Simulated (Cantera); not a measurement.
Mixture: C₂H₄ : O₂ : N₂ = 1 : 3.61 : 13.6 (molar parts), equivalence ratio 0.83, at 0.355 atm, adiabatic and at constant volume. Ignition delay is the time to a rise of 400 K.

Detailed kinetics in Cantera: GRI-Mech 3.0 (53 species, 325 reactions). GRI-Mech 3.0 was tuned for natural gas; its chemistry of ethylene as a main component is partial and can be far from experiment. Where the delays flatten at high temperature, the 400 K rule measures the pace of heat release, not the induction time.

**Question.** What does this change do: pressure from 0.355 atm to 4.93 atm?

**Answer.** 
| quantity | before | after |
|---|---|---|
| delay at 1248 K | 0.332 ms | 0.227 ms |
| delay at 1398 K | 0.132 ms | 17.9 µs |
| delay at 1548 K | 70.2 µs | 6.58 µs |
| delay at 1698 K | 43.1 µs | 3.58 µs |
| apparent activation energy between 1623 and 1773 K | 71 kJ/mol | 83 kJ/mol |

**Question.** What does this change do: constant pressure in place of constant volume?

**Answer.** 
| quantity | before | after |
|---|---|---|
| delay at 1248 K | 0.332 ms | 0.348 ms |
| delay at 1398 K | 0.132 ms | 0.139 ms |
| delay at 1548 K | 70.2 µs | 75.1 µs |
| delay at 1698 K | 43.1 µs | 46.4 µs |
| apparent activation energy between 1623 and 1773 K | 71 kJ/mol | 70 kJ/mol |
